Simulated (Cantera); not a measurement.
A closed system holds: 1 mol Si, 3.5 mol NH3, 5.5 mol CO, held at 900 Pa.

Method: chemical equilibrium by Gibbs-energy minimisation in Cantera with the NASA 1993 tables (ideal gas, pure condensed phases). Candidate condensed phases: C, C6H6, C7H8, C8H18, H2O, Si, SiC, SiO2, Si2N2O, Si3N4; 151 gas species. Mutual solubility and eutectic melting of coexisting phases are not modelled. The tables hold silica as quartz up to 1696 K and as liquid above; real silica turns to tridymite and cristobalite and melts near 1996 K. Rates play no part.

x: gas mole fraction; n: condensed amount in mol.

```
T (K)   x H2    x CO   x N2     x H2O     x CO2     x CH4  n C(graphite)  n SiO2(α-quartz)  n SiO2(β-quartz)  n Si2N2O(s)
-----  -----  ------  -----  --------  --------  --------  -------------  ----------------  ----------------  -----------
673    0.450  0.0327  0.217     0.144     0.128    0.0278     (withheld)              1.00                 0            0
723    0.498  0.0903  0.202    0.0828     0.115    0.0119     (withheld)              1.00                 0            0
773    0.510   0.184  0.187    0.0402    0.0745   0.00495     (withheld)              1.00                 0            0
823    0.504   0.271  0.175    0.0163    0.0316   0.00214     (withheld)              1.00                 0            0
873    0.500   0.313  0.170   0.00600    0.0100   0.00101           2.15                 0              1.00            0
923    0.500   0.327  0.168   0.00227   0.00303  0.000523           2.05                 0              1.00            0
973    0.500   0.331  0.167  0.000926  0.000990  0.000289           2.02                 0              1.00            0
1023   0.500   0.333  0.167  0.000409  0.000356  0.000169           2.01                 0              1.00            0
1073   0.500   0.333  0.167  0.000195  0.000141  0.000103           2.00                 0              1.00            0
1123   0.500   0.333  0.167   9.89e-5   6.03e-5   6.60e-5           2.00                 0              1.00            0
1173   0.500   0.333  0.167   5.32e-5   2.79e-5   4.38e-5           2.00                 0              1.00            0
1223   0.500   0.333  0.167   3.01e-5   1.38e-5   3.00e-5           2.00                 0             1.000            0
1273   0.465   0.416  0.120   2.07e-5   1.12e-5   1.83e-5     (withheld)                 0             0.203        0.398
1323   0.456   0.435  0.109   1.31e-5   6.72e-6   1.27e-5     (withheld)                 0                 0        0.500
```

Problem. Some entries are withheld; supply them.

Solution. 
- 673, n C(graphite): 3.98
- 723, n C(graphite): 3.61
- 773, n C(graphite): 3.03
- 823, n C(graphite): 2.46
- 1273, n C(graphite): 0.804
- 1323, n C(graphite): 0.499
